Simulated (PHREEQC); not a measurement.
NaOH is added in steps, without added water, to 1 kg of water holding 0.024 mol NaHCO3, 0.00037 mol K2HPO4 and 0.0011 mol NaCl, at 25 °C. Oxygen alone is held at its pressure in air (log pO2 = -0.68). No CO2 enters from the air. Nothing may precipitate in this run.

Base run: PHREEQC, ion-association model, phreeqc.dat. Each further column changes one thing. The table gives PO4-3 (mol/kgw).

| NaOH added (mol) | base | NaCl left out | NaHCO3 from 0.024 to 0.0264 mol/kgw | K2HPO4 from 0.00037 to 0.00074 mol/kgw | solids may form |
|---|---|---|---|---|---|
| 0 | 5.13e-8 | 5.11e-8 | 5.17e-8 | 1.08e-7 | 5.13e-8 |
| 0.005075 | 1.09e-6 | 1.10e-6 | 9.72e-7 | 2.21e-6 | 1.09e-6 |
| 0.009425 | 2.66e-6 | 2.67e-6 | 2.29e-6 | 5.36e-6 | 2.66e-6 |
| 0.0145 | 6.24e-6 | 6.25e-6 | 5.03e-6 | 1.25e-5 | 6.24e-6 |
| 0.01957 | 1.63e-5 | 1.63e-5 | 1.14e-5 | 3.27e-5 | 1.63e-5 |
| 0.02392 | 5.17e-5 | 5.16e-5 | 2.86e-5 | 0.000102 | 5.17e-5 |
| 0.029 | 0.000137 | 0.000137 | 0.000100 | 0.000272 | 0.000137 |

 Solids allowed in the column 'solids may form': Halite, Sylvite.
